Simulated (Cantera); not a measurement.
Cantera with NASA thermochemical tables; ideal gases at 1 bar, condensed phases pure. Values are per mole of reaction as written; species without (g) are pure solids or liquids, kept so even where they would boil at 1 bar. TiC: taken at fixed stoichiometry.

8 H(g) + TiC + 7 CCl4(g) ⇌ TiCl4 + 8 CHCl3(g), with ΔH° = -2517.1 kJ and ΔS° = -495.7 J/K at 300 K.

**Question.** How far is the shortcut ΔG° ≈ ΔH°(300 K) − T·ΔS°(300 K) from the full temperature-dependent value at 400, 425, 450, 475, 500, 525, 550 K?

**Answer.** 
| T (K) | shortcut (kJ) | full (kJ) | difference (kJ) | difference in log10 K |
|---|---|---|---|---|
| 400 | -2318.8 | -2317.1 | -1.7 | 0.22 |
| 425 | -2306.4 | -2303.8 | -2.6 | 0.32 |
| 450 | -2294.0 | -2290.4 | -3.6 | 0.42 |
| 475 | -2281.6 | -2276.8 | -4.8 | 0.53 |
| 500 | -2269.2 | -2263.1 | -6.2 | 0.64 |
| 525 | -2256.8 | -2249.2 | -7.6 | 0.76 |
| 550 | -2244.4 | -2235.3 | -9.1 | 0.87 |
The shortcut ignores the heat-capacity change of the reaction.
